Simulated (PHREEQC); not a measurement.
Consider water at 70 °C with 0.096 mol/kgw TMAH, 5.8e-05 mol/kgw H4SiO4 and 3.3e-05 mol/kgw Na2CO3. Closed to the air; pH follows from the charge balance.

All values are PHREEQC results (ion-association model, phreeqc.dat), not measurements.

**Question.** Give the saturation index SI = log(IAP/K) of SiO2(a) (SiO2), Chalcedony (SiO2), Quartz (SiO2), before anything precipitates. Which could form?

**Answer.** SiO2(a) -4.51; Chalcedony -3.80; Quartz -3.49. All of them are undersaturated. (pH 11.65.)

(CH3)4N+ isn't in the database: it is added as a free cation with an ion size of 4 Å. Away from 25 °C the constants follow the database's enthalpies or fits; those with neither stay at their 25 °C values.

A positive SI says that a solid can form, not how fast.
